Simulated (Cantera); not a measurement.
An adiabatic, constant-volume homogeneous reactor starts with C₂H₄ : O₂ : N₂ = 1 : 4.55 : 17.1 (molar parts), equivalence ratio 0.66, at 1598 K and 1.00 bar.

Computed with Cantera and GRI-Mech 3.0 (53 species, 325 reactions). GRI-Mech 3.0 was tuned for natural gas; its chemistry of ethylene as a main component is partial and can be far from experiment.

One state of this run: T (K) = 2843; P (bar) = 1.84; x C₂H₄ = <1e-12; x O₂ = 0.0637; x CH₂ = <1e-12; x NO = 0.0206; x CO₂ = 0.0558; x CH₃ = <1e-12; x N₂O = 1.50e-6. x: mole fraction; the columns are a selection and need not sum to one.

Which value of t (s) does it belong to?
(A) 7.11e-5
(B) 2.73e-5
(C) 0.0225
(D) 4.00e-6

C, 0.0225
